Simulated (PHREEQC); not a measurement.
0.13 g of hydrous ferric oxide (600 m²/g; 0.2 weak and 0.005 strong sites per Fe, Dzombak-Morel constants, diffuse double layer) in 1 kg of water with 0.001 mol/kgw of an inert sodium salt and 4.5e-06 mol/kgw NaF and 1.7e-05 mol/kgw CdCl2, at 25 °C; the pH is set by adding NaOH or the inert anion's acid. O2 is buffered at 0.21 atm. The system is closed to CO2. Nothing may precipitate in this run.

The numbers come from PHREEQC with the ion-association model, wateq4f.dat.

Q: Predict F sorbed (%), Cd sorbed (%) at pH = 3.67, 5.67, 7, 8.33.

A: 
| pH | F sorbed (%) | Cd sorbed (%) |
|---|---|---|
| 3.67 | 97.2 | 0.0 |
| 5.67 | 65.1 | 3.1 |
| 7 | 11.1 | 48.8 |
| 8.33 | 0.7 | 99.1 |

The oxide is taken as insoluble; below pH 4 it would dissolve.
